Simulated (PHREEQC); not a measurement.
0.022 g of hydrous ferric oxide (600 m²/g; 0.2 weak and 0.005 strong sites per Fe, Dzombak-Morel constants, diffuse double layer) in 1 kg of water with 0.3 mol/kgw of an inert sodium salt, at 25 °C; the pH is set by adding NaOH or the inert anion's acid. O2 is buffered at 0.21 atm. The system is closed to CO2. Precipitation was switched off in this run.

Base run: PHREEQC, ion-association model, wateq4f.dat. Each further column changes one thing. The table gives surface charge σ (C/m²).

| pH | base | background salt from 0.3 to 0.03 mol/kgw | oxide from 0.022 to 0.11 g/kgw | 8.1e-06 mol/kgw NaAsO2 added |
|---|---|---|---|---|
| 3 | 0.368 | 0.350 | 0.368 | 0.363 |
| 3.75 | 0.357 | 0.297 | 0.357 | 0.342 |
| 4.5 | 0.318 | 0.212 | 0.318 | 0.294 |
| 5.25 | 0.240 | 0.133 | 0.240 | 0.221 |
| 6 | 0.154 | 0.074 | 0.154 | 0.144 |
| 6.75 | 0.085 | 0.037 | 0.085 | 0.080 |
| 7.5 | 0.034 | 0.014 | 0.034 | 0.032 |
| 8.25 | -0.008 | -0.003 | -0.008 | -0.007 |
| 9 | -0.051 | -0.021 | -0.051 | -0.049 |

The oxide is taken as insoluble; below pH 4 it would dissolve.
